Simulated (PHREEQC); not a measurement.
Predominance of Mn at 40 °C: total Mn 5e-08 mol/kgw, S(6) 0.018, in an inert sodium salt; pH is set by adding NaOH or an inert acid, and the ionic strength runs from 0.055 to 0.52 mol/kgw over the map. No CO2 enters from the air. The second axis is pe, inside the stability field of water, with full redox equilibrium. Only these solids could form: Pyrochroite, MnS(Green), Pyrolusite, Manganite, Hausmannite, Bixbyite.  Each point names the form that holds most of the Mn.

The numbers come from PHREEQC with the ion-association model, wateq4f.dat.

Task: Which form predominates at each of these points? (1) pH 2, pe 14 (Eh 0.87 V); (2) pH 9, pe -5.5 (Eh -0.34 V); (3) pH 13, pe -2.5 (Eh -0.16 V); (4) pH 13, pe -1 (Eh -0.06 V); (5) pH 12, pe 5 (Eh 0.31 V); (6) pH 10, pe 8 (Eh 0.50 V).

Result: (1) Mn+2; (2) Mn+2; (3) Hausmannite (solid); (4) Hausmannite (solid); (5) Pyrolusite (solid); (6) Pyrolusite (solid).

Phases and species missing from the database can't appear, and slow reactions may keep a real system off this map. Constants without temperature data keep their 25 °C values here.
